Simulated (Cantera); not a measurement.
Charge: 1 mol acetone, 8 mol H₂, equilibrated at 1825 °C and 10.0 mbar.

Cantera equilibrium calculation (NASA polynomials, part measured and part estimated; ideal gas, pure solids and liquids). Candidate condensed phases: C, C₆H₆, C₇H₈, C₈H₁₈, H₂O; 110 gas species. The feed counts by its element totals alone. Kinetics and transport are ignored.

Base state: H₂ 0.888, CO 0.0821, H 0.0290, C₂H₂ (acetylene) 0.00127 (mole fractions); condensed: C(graphite).

What changes in the equilibrium state with this change: 0.21 mol NH₃ added?


| species | before | after |
|---|---|---|
| H₂ | 0.888 | 0.881 |
| CO | 0.0821 | 0.0794 |
| H | 0.0290 | 0.0289 |
| N₂ | 0 | 0.00741 |
| HCN | 0 | 0.00172 |
| HNC | 0 | 0.000116 |
| C₂H₂ (acetylene) | 0.00127 | 0.00126 |
| C(graphite), mol | 1.97 | 1.94 |
